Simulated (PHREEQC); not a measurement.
0.074 g of hydrous ferric oxide (600 m²/g; 0.2 weak and 0.005 strong sites per Fe, Dzombak-Morel constants, diffuse double layer) in 1 kg of water with 0.005 mol/kgw of an inert sodium salt, at 25 °C; the pH is set by adding NaOH or the inert anion's acid. Oxygen alone is held at its pressure in air (log pO2 = -0.68). No CO2 enters from the air. No solid was allowed to form.

Base run: PHREEQC, ion-association model, wateq4f.dat. Each further column changes one thing. The table gives surface charge σ (C/m²).

```json
[
 {"pH": "3", "base": "0.303", "background salt from 0.005 to 0.0005 mol/kgw": "0.239", "oxide from 0.074 to 0.37 g/kgw": "0.304", "0.00016 mol/kgw NaAsO2 added": "0.167"},
 {"pH": "4", "base": "0.182", "background salt from 0.005 to 0.0005 mol/kgw": "0.097", "oxide from 0.074 to 0.37 g/kgw": "0.184", "0.00016 mol/kgw NaAsO2 added": "0.095"},
 {"pH": "5", "base": "0.090", "background salt from 0.005 to 0.0005 mol/kgw": "[?]", "oxide from 0.074 to 0.37 g/kgw": "0.091", "0.00016 mol/kgw NaAsO2 added": "0.051"},
 {"pH": "5.5", "base": "0.060", "background salt from 0.005 to 0.0005 mol/kgw": "0.023", "oxide from 0.074 to 0.37 g/kgw": "0.060", "0.00016 mol/kgw NaAsO2 added": "0.036"},
 {"pH": "6.5", "base": "0.023", "background salt from 0.005 to 0.0005 mol/kgw": "0.008", "oxide from 0.074 to 0.37 g/kgw": "0.023", "0.00016 mol/kgw NaAsO2 added": "0.016"},
 {"pH": "7.5", "base": "0.006", "background salt from 0.005 to 0.0005 mol/kgw": "[?]", "oxide from 0.074 to 0.37 g/kgw": "0.006", "0.00016 mol/kgw NaAsO2 added": "0.005"},
 {"pH": "8.5", "base": "-0.004", "background salt from 0.005 to 0.0005 mol/kgw": "-0.001", "oxide from 0.074 to 0.37 g/kgw": "-0.004", "0.00016 mol/kgw NaAsO2 added": "-0.003"},
 {"pH": "9", "base": "-0.009", "background salt from 0.005 to 0.0005 mol/kgw": "-0.003", "oxide from 0.074 to 0.37 g/kgw": "-0.009", "0.00016 mol/kgw NaAsO2 added": "-0.008"},
 {"pH": "10", "base": "-0.030", "background salt from 0.005 to 0.0005 mol/kgw": "-0.012", "oxide from 0.074 to 0.37 g/kgw": "-0.031", "0.00016 mol/kgw NaAsO2 added": "[?]"},
 {"pH": "11", "base": "-0.081", "background salt from 0.005 to 0.0005 mol/kgw": "[?]", "oxide from 0.074 to 0.37 g/kgw": "-0.081", "0.00016 mol/kgw NaAsO2 added": "[?]"}
]
```

Question: What belongs in the gaps?

Answer: 
- 5, background salt from 0.005 to 0.0005 mol/kgw: 0.038
- 7.5, background salt from 0.005 to 0.0005 mol/kgw: 0.002
- 10, 0.00016 mol/kgw NaAsO2 added: -0.026
- 11, background salt from 0.005 to 0.0005 mol/kgw: -0.049
- 11, 0.00016 mol/kgw NaAsO2 added: -0.076

The oxide is taken as insoluble; below pH 4 it would dissolve.
